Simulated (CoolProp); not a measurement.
A simple Rankine cycle with isopentane: condensing at 305.15 K, boiler at 2.33 MPa, turbine inlet 476.7 K, turbine efficiency 0.6, pump efficiency 0.7, no recuperator. Each further row changes one setting.

Model: reference Helmholtz-energy equation of state, Lemmon 2006, in CoolProp. It is a short technical equation, of lower accuracy than the large ones.

```tsv
case	thermal efficiency (%)	net work (kJ/kg)	heat in (kJ/kg)	turbine exit temperature (K)	volume ratio over the turbine
as stated	11.8	76.2	648	421.9	23.3
turbine inlet 496.7 K	…	…	…	444.2	22.3
condensing temperature 297.15 K	12.6	…	…	…	30.5
boiler pressure 1.63 MPa	10.7	71.6	…	432.6	15.0
turbine efficiency 0.5	9.7	62.6	648	428.0	23.6
```

Fill in the missing entries.


- turbine inlet 496.7 K, thermal efficiency (%): 11.6
- turbine inlet 496.7 K, net work (kJ/kg): 81.7
- turbine inlet 496.7 K, heat in (kJ/kg): 704
- condensing temperature 297.15 K, net work (kJ/kg): 83.6
- condensing temperature 297.15 K, heat in (kJ/kg): 666
- condensing temperature 297.15 K, turbine exit temperature (K): 418.3
- boiler pressure 1.63 MPa, heat in (kJ/kg): 667
